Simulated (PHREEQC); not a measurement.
A solution holds 59 mmol/kgw K2CO3 and 1.3 mmol/kgw Al(NO3)3, at 20 °C. Closed to the air; pH follows from the charge balance.

Computed with PHREEQC (ion-association model, phreeqc.dat).

### Question
Give the saturation index SI = log(IAP/K) of Al(OH)3(a) (Al(OH)3), Gibbsite (Al(OH)3), before anything precipitates. Which could form?

### Answer
Al(OH)3(a) -1.91; Gibbsite +0.83. Supersaturated: Gibbsite. (pH 10.96.)
